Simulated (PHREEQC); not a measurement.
# Acid mine or pickling water

Synthetic water in mg/L, 25 °C, pH 4.05, pe 11.4:

```csv
constituent,mg/L
Na,70.9
K,73.6
Ca,97.8
Mg,88.7
Cl,196
S(6) as SO4,567
Li,2.11
Ba,3.7
Si as SiO2,0.658
Fe(3),0.495
```

Na is adjusted to close the charge balance.
Valence states are taken as typed.

Equilibrium calculation in PHREEQC: ion-association model, phreeqc.dat.

- ionic strength = 0.0236 mol/kgw
- specific conductance = 1680 µS/cm
- total alkalinity = -0.130 meq/kg

```tsv
species	molality	activity	log γ
Cl-	0.00553	0.00476	-0.066
SO4-2	0.00441	0.00247	-0.251
Na+	0.00275	0.00238	-0.063
Mg+2	0.00274	0.00158	-0.240
Ca+2	0.00196	0.00111	-0.246
K+	0.00185	0.00159	-0.066
MgSO4	0.000909	0.000914	0.002
CaSO4	0.000485	0.000488	0.002
Li+	0.000301	0.000262	-0.060
H+	0.000101	8.91e-5	-0.054
NaSO4-	3.39e-5	2.94e-5	-0.062
KSO4-	3.18e-5	2.76e-5	-0.062
HSO4-	2.49e-5	2.14e-5	-0.064
Ba+2	1.60e-5	8.87e-6	-0.257
H4SiO4	1.10e-5	1.10e-5	0.002
BaSO4	1.09e-5	1.10e-5	0.002
```

This is a speciation only: nothing precipitates in the calculation. The solution is supersaturated, for example in Barite, Jarosite-K, so a real one may precipitate; this is no full list. Species that the database lacks are ignored.
